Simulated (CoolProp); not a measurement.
The fluid at 303.42 K and 0.342 MPa is compressed adiabatically to 0.752 MPa with isentropic efficiency 0.85. The same conditions are run with several fluids, on thermodynamics alone (safety and materials aside).

The numbers come from the reference Helmholtz-energy equation of state of each fluid (R125: Lemmon 2005; propylene: Lemmon 2013; CHF3 (R23): Penoncello 2003; carbonyl sulfide: Lemmon 2006; CH3F (R41): Lemmon 2006) in CoolProp.

```csv
fluid,work (kJ/kg),final temperature (K),final density (kg/m³)
R125,18.9,330.3,35.8
propylene,55.0,341.4,12.0
CHF3 (R23),34.6,___,___
carbonyl sulfide,___,363.1,15.7
CH3F (R41),72.7,368.0,8.63
```

Problem. Complete the blanks.

Solution. 
- CHF3 (R23), final temperature (K): 350.7
- CHF3 (R23), final density (kg/m³): 18.7
- carbonyl sulfide, work (kJ/kg): 40.4
